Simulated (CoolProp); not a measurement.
The fluid at 392.47 K and 10.4 MPa expands adiabatically to 1.97 MPa with isentropic efficiency 0.85. The same conditions are run with several fluids, on thermodynamics alone (safety and materials aside).

Values from CoolProp's reference Helmholtz-energy equation of state of each fluid (C3F8 (R218): Lemmon 2006; R13: Platzer 1990; R1123: Akasaka 2020; CH3F (R41): Lemmon 2006; sulfur hexafluoride: Guder 2009). The equations of Platzer and Polt are older, rougher fits.

Task: Rank C3F8 (R218), R13, R1123, CH3F (R41), sulfur hexafluoride by work (kJ/kg), highest first.

Result: CH3F (R41) (74.9), R1123 (28.7), R13 (27.3), sulfur hexafluoride (18.9), C3F8 (R218) (11.0)

```json
[
 {"fluid": "C3F8 (R218)", "final temperature (K)": "338.3", "final phase": "gas", "final density (kg/m³)": "214"},
 {"fluid": "R13", "final temperature (K)": "304.3", "final phase": "gas", "final density (kg/m³)": "101"},
 {"fluid": "R1123", "final temperature (K)": "297.6", "final phase": "gas", "final density (kg/m³)": "90.5"},
 {"fluid": "CH3F (R41)", "final temperature (K)": "271.9", "final phase": "two-phase, vapour fraction 1.000", "final density (kg/m³)": "40.9"},
 {"fluid": "sulfur hexafluoride", "final temperature (K)": "321.9", "final phase": "gas", "final density (kg/m³)": "134"}
]
```
